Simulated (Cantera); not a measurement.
A perfectly stirred reactor is fed with C2H6 : O2 : N2 = 1 : 4.55 : 17.1 (molar parts), equivalence ratio 0.77, at 2480 Torr; it is adiabatic with a 473 K inlet, and is followed from long to short residence time, starting on the burning branch (τ in s: 0.037, 0.015, 0.0061, 0.0025, 0.00099, 0.0004, 0.00016, 6.5e-05, 2.6e-05, 1.1e-05, 4.2e-06).

Model: GRI-Mech 3.0 (53 species, 325 reactions), integrated in Cantera.

**Question.** What does this change do: inlet temperature 473 to 800 K?

**Answer.** 
| quantity | before | after |
|---|---|---|
| blow-out, bracketed by the residence times tried | burning at 65.0 µs, out at 26.0 µs | burning at 26.0 µs, out at 11.0 µs |
| x(C2H6) at τ = 37.0 ms | 4.10e-7 | 1.31e-7 |
| x(O2) at τ = 37.0 ms | 0.0451 | 0.0439 |
| x(C2H) at τ = 37.0 ms | 4.51e-9 | 3.07e-9 |
| x(C2H4) at τ = 37.0 ms | 1.24e-6 | 3.37e-7 |
| x(CH2O) at τ = 37.0 ms | 4.26e-7 | 2.23e-7 |
| x(C2H6) at τ = 0.400 ms | 1.81e-5 | 8.89e-6 |
| x(O2) at τ = 0.400 ms | 0.0492 | 0.0493 |
| x(C2H) at τ = 0.400 ms | 7.51e-8 | 9.93e-8 |
| x(C2H4) at τ = 0.400 ms | 2.82e-5 | 1.43e-5 |
| x(CH2O) at τ = 0.400 ms | 1.27e-5 | 9.01e-6 |

**Question.** What does this change do: inlet temperature 473 to 550 K?

**Answer.** 
```
quantity                                                                      before                               after
------------------------------------------------  ----------------------------------  ----------------------------------
blow-out, bracketed by the residence times tried  burning at 65.0 µs, out at 26.0 µs  burning at 65.0 µs, out at 26.0 µs
x(C2H6) at τ = 37.0 ms                                                       4.10e-7                             3.08e-7
x(O2) at τ = 37.0 ms                                                          0.0451                              0.0449
x(C2H) at τ = 37.0 ms                                                        4.51e-9                             4.17e-9
x(C2H4) at τ = 37.0 ms                                                       1.24e-6                             9.03e-7
x(CH2O) at τ = 37.0 ms                                                       4.26e-7                             3.73e-7
x(C2H6) at τ = 0.400 ms                                                      1.81e-5                             1.53e-5
x(O2) at τ = 0.400 ms                                                         0.0492                              0.0492
x(C2H) at τ = 0.400 ms                                                       7.51e-8                             8.23e-8
x(C2H4) at τ = 0.400 ms                                                      2.82e-5                             2.42e-5
x(CH2O) at τ = 0.400 ms                                                      1.27e-5                             1.16e-5
```
